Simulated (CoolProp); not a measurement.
A single-stage vapour-compression cycle with the fluid: evaporating at 317.15 K (dew point), condensing at 386.15 K (bubble point), superheat 5 K, subcooling 2 K, compressor efficiency 0.75, no pressure losses. The same conditions are run with several fluids, on thermodynamics alone (safety and materials aside).

Model: reference Helmholtz-energy equation of state of each fluid (1,2-dichloroethane: Thol 2015; isobutane: Bücker 2006; cyclopentane: Gedanitz 2015; diethyl ether: Thol 2014; cyclopropane: Polt 1992; tetrahydrofuran: Fiedler 2023), in CoolProp. The equations of Platzer and Polt are older, rougher fits.

| fluid | cooling COP | pressure ratio | discharge temperature (K) | refrigerating effect (kJ/kg) | volumetric capacity (kJ/m³) |
|---|---|---|---|---|---|
| 1,2-dichloroethane | 2.89 | 9.64 | ___ | ___ | 236 |
| isobutane | 1.68 | ___ | 388.7 | ___ | 1780 |
| cyclopentane | 2.65 | 6.59 | 396.3 | 259 | 595 |
| diethyl ether | 2.28 | ___ | 386.2 | 187 | 770 |
| cyclopropane | 1.90 | 3.89 | 410.8 | ___ | ___ |
| tetrahydrofuran | ___ | 8.03 | 409.5 | 308 | 396 |

Question: Complete the blanks.

Answer: 
- 1,2-dichloroethane, discharge temperature (K): 425.7
- 1,2-dichloroethane, refrigerating effect (kJ/kg): 258
- isobutane, pressure ratio: 4.26
- isobutane, refrigerating effect (kJ/kg): 120
- diethyl ether, pressure ratio: 6.20
- cyclopropane, refrigerating effect (kJ/kg): 183
- cyclopropane, volumetric capacity (kJ/m³): 4050
- tetrahydrofuran, cooling COP: 2.80

The compression ends wet for: diethyl ether.
